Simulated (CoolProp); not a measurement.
A simple Rankine cycle with acetone: condensing at 289.15 K, boiler at 0.94 MPa, turbine inlet 549 K, turbine efficiency 0.65, pump efficiency 0.6, no recuperator. Each further row changes one setting.

Model: reference Helmholtz-energy equation of state, Lemmon 2006, in CoolProp. It is a short technical equation, of lower accuracy than the large ones.

```csv
case,thermal efficiency (%),net work (kJ/kg),heat in (kJ/kg),turbine exit temperature (K),volume ratio over the turbine
as stated,(withheld),162,953,(withheld),40.0
condensing temperature 281.15 K,18.1,176,(withheld),(withheld),57.7
boiler pressure 0.658 MPa,15.7,(withheld),(withheld),461.9,28.1
turbine efficiency 0.55,(withheld),(withheld),953,466.5,41.3
```

**Question.** Some entries are withheld; supply them.

**Answer.** 
- as stated, thermal efficiency (%): 17.0
- as stated, turbine exit temperature (K): 452.1
- condensing temperature 281.15 K, heat in (kJ/kg): 970
- condensing temperature 281.15 K, turbine exit temperature (K): 443.9
- boiler pressure 0.658 MPa, net work (kJ/kg): 151
- boiler pressure 0.658 MPa, heat in (kJ/kg): 959
- turbine efficiency 0.55, thermal efficiency (%): 14.4
- turbine efficiency 0.55, net work (kJ/kg): 137
